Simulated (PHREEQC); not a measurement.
Synthetic water in mg/L, 20 °C, pH 3.74, pe 11.4:

```
constituent  mg/L
-----------  ----
Na            695
K            53.3
Ca           66.3
Mg            156
Cl            147
S(6) as SO4  2050
Cu(2)        21.7
Cd            150
```

Cl is adjusted to close the charge balance.
Valence states are taken as typed.

Equilibrium calculation in PHREEQC: ion-association model, wateq4f.dat.

Problem. Give the saturation index SI = log(IAP/K) of Tenorite (CuO), Epsomite (MgSO4:7H2O), Chalcanthite (CuSO4:5H2O), Halite (NaCl), Gypsum (CaSO4:2H2O), Cu(OH)2 (Cu(OH)2), before anything precipitates. Which could form?

Solution. Tenorite -4.35; Epsomite -2.73; Chalcanthite -3.52; Halite -5.36; Gypsum -0.91; Cu(OH)2 -5.37. All of them are undersaturated. (pH 3.74.)
